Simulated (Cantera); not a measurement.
Source: NASA polynomial tables (part measured, part estimated), evaluated in Cantera. Values are per mole of reaction as written; species without (g) are pure solids or liquids, kept so even where they would boil at 1 bar.

6 H(g) + CrO3(g) + N(g) ⇌ CrN + 3 H2O(g), with ΔH° = -2330.6 kJ and ΔS° = -504.4 J/K at 300 K.

Problem. How far is the shortcut ΔG° ≈ ΔH°(300 K) − T·ΔS°(300 K) from the full temperature-dependent value at 673, 823, 973, 1123, 1273, 1423, 1573, 1723 K?

Solution. 
| T (K) | shortcut (kJ) | full (kJ) | difference (kJ) | difference in log10 K |
|---|---|---|---|---|
| 673 | -1991.2 | -1981.6 | -9.6 | 0.74 |
| 823 | -1915.5 | -1898.2 | -17.3 | 1.10 |
| 973 | -1839.8 | -1813.2 | -26.6 | 1.43 |
| 1123 | -1764.2 | -1727.2 | -37.0 | 1.72 |
| 1273 | -1688.5 | -1640.3 | -48.3 | 1.98 |
| 1423 | -1612.9 | -1552.7 | -60.2 | 2.21 |
| 1573 | -1537.2 | -1464.7 | -72.5 | 2.41 |
| 1723 | -1461.5 | -1376.2 | -85.3 | 2.59 |
The shortcut ignores the heat-capacity change of the reaction.
